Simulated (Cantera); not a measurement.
An isothermal, constant-pressure homogeneous reactor starts with 0.400 % CH3OH, 1.95 % O2, 97.6 % N2, equivalence ratio 0.31, at 1350 K and 12.8 atm.

Cantera simulation using GRI-Mech 3.0 (53 species, 325 reactions); the numbers are that mechanism's predictions, not measurements. GRI-Mech 3.0 was tuned for natural gas; its chemistry of methanol as a main component is partial and can be far from experiment. The pressure lies above the range GRI-Mech 3.0 was tuned for (to about 10 atm).

x: mole fraction; the columns are a selection and need not sum to one.

| t (s) | x CH3OH | x O2 | x H2O | x H2O2 | x CH2O | x HCO |
|---|---|---|---|---|---|---|
| 8.00e-6 | 0.00400 | 0.0195 | … | 2.28e-10 | 7.86e-7 | 1.84e-12 |
| 5.04e-5 | 0.00399 | 0.0195 | … | 2.89e-8 | 7.59e-6 | 3.07e-11 |
| 0.000318 | 0.00283 | 0.0190 | … | 2.26e-5 | 0.000828 | 1.96e-7 |
| 0.00201 | <1e-12 | 0.0143 | 0.00797 | 8.04e-8 | 3.24e-12 | 2.22e-11 |
| 0.0126 | <1e-12 | 0.0135 | 0.00799 | 4.88e-9 | <1e-12 | <1e-12 |
| 0.0798 | <1e-12 | 0.0135 | 0.00799 | 3.92e-10 | <1e-12 | <1e-12 |
| 0.503 | <1e-12 | 0.0135 | 0.00799 | 2.65e-10 | <1e-12 | <1e-12 |
| 3.17 | <1e-12 | 0.0135 | 0.00799 | 2.65e-10 | <1e-12 | <1e-12 |
| 20.0 | <1e-12 | 0.0135 | 0.00799 | 2.65e-10 | <1e-12 | <1e-12 |

Task: Some entries are withheld; supply them.

Result: 
- 8.00e-6, x H2O: 4.48e-7
- 5.04e-5, x H2O: 3.63e-6
- 0.000318, x H2O: 0.000860
